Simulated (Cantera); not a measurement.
Standard-state values (1 bar) from the NASA 1993 polynomials, evaluated with Cantera. Values are per mole of reaction as written; species without (g) are pure solids or liquids, kept so even where they would boil at 1 bar.

Question: Between 300 and 1348 K, where is each reaction favourable under standard conditions?
- N₂O(g) + Cu₂O ⇌ N₂(g) + 2 CuO
- N₂O(g) + 2 CuF₂(g) ⇌ 2 N(g) + 4 F(g) + Cu₂O

Answer: 
- N₂O(g) + Cu₂O ⇌ N₂(g) + 2 CuO: ΔG° is -212 kJ at 300 K and -186 kJ at 1348 K; it stays negative (K > 1). ΔH° is -215 kJ and ΔS° -22 J/K at 1348 K.
- N₂O(g) + 2 CuF₂(g) ⇌ 2 N(g) + 4 F(g) + Cu₂O: ΔG° is 1461 kJ at 300 K and 1119 kJ at 1348 K; it stays positive (K < 1). ΔH° is 1591 kJ and ΔS° 350 J/K at 1348 K.
